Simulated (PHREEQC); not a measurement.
PHREEQC input (Pitzer model, pitzer.dat):

```
SOLUTION 1
  temp 25
  pressure 300
  units mol/kgw
  pH 7 charge
  S(6) 0.110696
  Ca 0.00064
  Na 0.22
  Mg 5.6e-05
END
```

Output (species under 1e-08 mol/kgw left out):

```
Initial solution 1.

-----------------------------Solution composition------------------------------

	Elements           Molality       Moles

	Ca                6.400e-04   6.400e-04
	Mg                5.600e-05   5.600e-05
	Na                2.200e-01   2.200e-01
	S(6)              1.107e-01   1.107e-01

----------------------------Description of solution----------------------------

                                       pH  =   7.166      Charge balance
                                       pe  =   4.000
    Specific Conductance (µS/cm,  25°C)  = 18403
                        Density (g/cm³)  =   1.02378
                               Volume (L)  =   0.99213
                        Activity of water  =   0.995
                 Ionic strength (mol/kgw)  =   3.328e-01
                       Mass of water (kg)  =   1.000e+00
                 Total alkalinity (eq/kg)  =  -8.199e-16
                       Temperature (°C)  =  25.00
                           Pressure (atm)  = 300.00
                  Electrical balance (eq)  =  -2.575e-10
 Percent error, 100*(Cat-|An|)/(Cat+|An|)  =  -0.00
                               Iterations  =   8
                         Gamma iterations  =   3
                      Osmotic coefficient  =   0.78488
                         Density of water  =   1.01026
                                  Total H  = 1.110124e+02
                                  Total O  = 5.594900e+01

----------------------------Distribution of species----------------------------

                                                    MacInnes  MacInnes
                                MacInnes       Log       Log       Log    mole V
   Species          Molality    Activity  Molality  Activity     Gamma  cm³/mol

   OH-             2.800e-07   1.886e-07    -6.553    -6.724    -0.171     -2.24
   H+              1.141e-07   6.826e-08    -6.943    -7.166    -0.223      0.00
   H2O             5.551e+01   9.953e-01     1.744    -0.002     0.000     17.83
Ca            6.400e-04
   Ca+2            6.400e-04   7.294e-05    -3.194    -4.137    -0.943    -15.07
Mg            5.600e-05
   Mg+2            5.600e-05   8.278e-06    -4.252    -5.082    -0.830    -18.56
Na            2.200e-01
   Na+             2.200e-01   1.433e-01    -0.658    -0.844    -0.186      0.09
S(6)          1.107e-01
   SO4-2           1.107e-01   2.227e-02    -0.956    -1.652    -0.696     20.57
   HSO4-           1.662e-07   1.140e-07    -6.779    -6.943    -0.164     40.13

------------------------------Saturation indices-------------------------------

  Phase               SI** log IAP   log K(298 K, 300 atm)

  Brucite          -7.90    -18.53  -10.63  Mg(OH)2
  Epsomite         -5.01     -6.75   -1.74  MgSO4:7H2O
  Glauberite       -4.17     -9.13   -4.96  Na2Ca(SO4)2
  Gypsum           -1.37     -5.79   -4.43  CaSO4:2H2O
  H2O(g)           -1.41     -0.00    1.41  H2O
  Hexahydrite      -5.30     -6.75   -1.45  MgSO4:6H2O
  Kieserite        -6.65     -6.74   -0.09  MgSO4:H2O
  Leonhardite      -5.47     -6.74   -1.28  MgSO4:4H2O
  Mirabilite       -2.21     -3.36   -1.15  Na2SO4:10H2O
  Pentahydrite     -4.98     -6.74   -1.77  MgSO4:5H2O
  Portlandite     -12.50    -17.59   -5.09  Ca(OH)2
  Thenardite       -3.21     -3.34   -0.13  Na2SO4

**For a gas, SI = log10(fugacity). Fugacity = pressure * phi / 1 atm.
  For ideal gases, phi = 1.
```

No solid was allowed to form. Under pressure, the constants of complexes without a molar volume in the database are unreliable. Rows of some solids may be left out of the saturation table. The pe isn't typed and stays at its default of 4, so the indices of metals, sulfur and redox gases mean little. Solids without a molar volume get a wrong pressure term in the table.
